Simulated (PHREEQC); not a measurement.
PHREEQC input (ion-association model, phreeqc.dat):

```
SOLUTION_MASTER_SPECIES
  Tma  Tma+  0  Tma  74.145  # tetramethylammonium, taken as a free cation
SOLUTION_SPECIES
  Tma+ = Tma+
    -log_k 0
    -gamma 4.0 0
SOLUTION 1
  temp 20
  units mol/kgw
  pH 7 charge
  F 0.287
  Tma 0.027
  Si 5.9e-06
  S(6) 0.043
END
```

Output (species under 1e-10 mol/kgw left out):

```
Initial solution 1.

-----------------------------Solution composition------------------------------

	Elements           Molality       Moles

	F                 2.870e-01   2.870e-01
	S(6)              4.300e-02   4.300e-02
	Si                5.900e-06   5.900e-06
	Tma               2.700e-02   2.700e-02

----------------------------Description of solution----------------------------

                                       pH  =   1.420      Charge balance
                                       pe  =   4.000
    Specific Conductance (µS/cm,  20°C)  = 14871
                        Density (g/cm³)  =   1.00538
                               Volume (L)  =   1.00652
                        Activity of water  =   0.993
                 Ionic strength (mol/kgw)  =   8.900e-02
                       Mass of water (kg)  =   1.000e+00
                 Total alkalinity (eq/kg)  =  -3.460e-01
                       Temperature (°C)  =  20.00
                  Electrical balance (eq)  =  -1.041e-17
 Percent error, 100*(Cat-|An|)/(Cat+|An|)  =  -0.00
                               Iterations  =  18
                                  Total H  = 1.113584e+02
                                  Total O  = 5.567822e+01

----------------------------Distribution of species----------------------------

                                               Log       Log       Log    mole V
   Species          Molality    Activity  Molality  Activity     Gamma  cm³/mol

   H+              4.571e-02   3.799e-02    -1.340    -1.420    -0.080      0.00
   H2O             5.551e+01   9.933e-01     1.744    -0.003     0.000     18.05
F             2.870e-01
   HF              2.669e-01   2.724e-01    -0.574    -0.565     0.009     12.26
   F-              6.771e-03   5.227e-03    -2.169    -2.282    -0.112     -1.15
   HF2-            6.637e-03   5.240e-03    -2.178    -2.281    -0.103     22.05
   SiF6-2          5.900e-06   2.320e-06    -5.229    -5.635    -0.405     43.19
S(6)          4.300e-02
   HSO4-           2.671e-02   2.109e-02    -1.573    -1.676    -0.103     40.14
   SO4-2           1.629e-02   6.352e-03    -1.788    -2.197    -0.409     14.76
Si            5.900e-06
   SiF6-2          5.900e-06   2.320e-06    -5.229    -5.635    -0.405     43.19
Tma           2.700e-02
   Tma+            2.700e-02   2.103e-02    -1.569    -1.677    -0.108     (0)

------------------------------Saturation indices-------------------------------

  Phase               SI** log IAP   log K(293 K,   1 atm)

  Chalcedony      -13.04    -16.65   -3.61  SiO2
  H2(g)           -10.88    -13.97   -3.09  H2
  H2O(g)           -1.64     -0.00    1.63  H2O
  O2(g)           -63.24    -66.09   -2.85  O2
  Quartz          -12.60    -16.65   -4.06  SiO2
  SiO2(a)         -13.90    -16.65   -2.75  SiO2

**For a gas, SI = log10(fugacity). Fugacity = pressure * phi / 1 atm.
  For ideal gases, phi = 1.
```

Precipitation was switched off in this run. Complexes and solids missing from the database can't appear. (CH3)4N+ isn't in the database: it is added as a free cation with an ion size of 4 Å. SiF6-2 is the database's only silicon fluoride. Rows of some solids may be left out of the saturation table. The pe isn't typed and stays at its default of 4, so the indices of metals, sulfur and redox gases mean little. The printed conductance leaves out ions that have no diffusion coefficient in the database.
